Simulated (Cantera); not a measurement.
Mixture: 4.85 % C2H4, 19.4 % O2, 75.7 % N2, equivalence ratio 0.75, at 1800000 Pa, adiabatic and at constant volume. Ignition delay is the time to a rise of 400 K.

Computed with Cantera and GRI-Mech 3.0 (53 species, 325 reactions). GRI-Mech 3.0 was tuned for natural gas; its chemistry of ethylene as a main component is partial and can be far from experiment. The pressure lies above the range GRI-Mech 3.0 was tuned for (to about 10 atm).

Task: Predict: delay at 1300 K; delay at 1450 K; delay at 1600 K; delay at 1750 K; apparent activation energy between 1675 and 1825 K.

Result: 
| Property | Value |
|---|---|
| delay at 1300 K | 0.127 ms |
| delay at 1450 K | 8.83 µs |
| delay at 1600 K | 2.25 µs |
| delay at 1750 K | 1.10 µs |
| apparent activation energy between 1675 and 1825 K | 99 kJ/mol |
